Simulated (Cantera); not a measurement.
Source: NASA polynomial tables (part measured, part estimated), evaluated in Cantera. Values are per mole of reaction as written; species without (g) are pure solids or liquids, kept so even where they would boil at 1 bar.

Q: Between 300 and 2150 K, where is each reaction favourable under standard conditions?
- 3 H(g) + 2 NF₃(g) + 3 K(g) = 2 N(g) + 3 KHF₂
- N(g) + 3 K(g) + 6 HF(g) = NH₃(g) + 3 KHF₂

A: 
- 3 H(g) + 2 NF₃(g) + 3 K(g) = 2 N(g) + 3 KHF₂: ΔG° is -2288 kJ at 300 K and -1286 kJ at 2150 K; it stays negative (K > 1). ΔH° is -2330 kJ and ΔS° -486 J/K at 2150 K.
- N(g) + 3 K(g) + 6 HF(g) = NH₃(g) + 3 KHF₂: ΔG° is -1593 kJ at 300 K and 204 kJ at 2150 K; it changes sign between 1900 and 1950 K. ΔH° is -1713 kJ and ΔS° -892 J/K at 2150 K.
